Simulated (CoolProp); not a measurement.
A simple Rankine cycle with isopentane: condensing at 323.15 K, boiler at 1.34 MPa, turbine inlet 444.1 K, turbine efficiency 0.85, pump efficiency 0.6, no recuperator. Each further row changes one setting.

Values from CoolProp's reference Helmholtz-energy equation of state, Lemmon 2006. It is a short technical equation, of lower accuracy than the large ones.

```csv
case,thermal efficiency (%),net work (kJ/kg),heat in (kJ/kg),turbine exit temperature (K),volume ratio over the turbine
as stated,12.2,66.9,548,…,6.91
turbine inlet 464.1 K,11.9,71.5,599,422.1,…
condensing temperature 315.15 K,13.4,75.8,567,396.3,8.75
boiler pressure 0.938 MPa,10.2,56.9,559,411.0,4.64
turbine efficiency 0.75,10.7,58.6,548,404.9,…
```

### Question
Fill in the missing entries.

### Answer

- as stated, turbine exit temperature (K): 401.1
- turbine inlet 464.1 K, volume ratio over the turbine: 6.76
- turbine efficiency 0.75, volume ratio over the turbine: 6.98
